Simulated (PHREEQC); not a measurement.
Consider water at 16 °C with 1.7 mmol/kgw HF and 32 mmol/kgw H2SiF6. Closed to the air; pH follows from the charge balance.

Equilibrium calculation in PHREEQC: ion-association model, phreeqc.dat.

### Question
Give the saturation index SI = log(IAP/K) of Chalcedony (SiO2), Quartz (SiO2), SiO2(a) (SiO2), before anything precipitates. Which could form?

### Answer
Chalcedony +0.54; Quartz +1.00; SiO2(a) -0.33. Supersaturated: Chalcedony, Quartz. (pH 1.28.)

SiF6-2 is the database's only silicon fluoride.
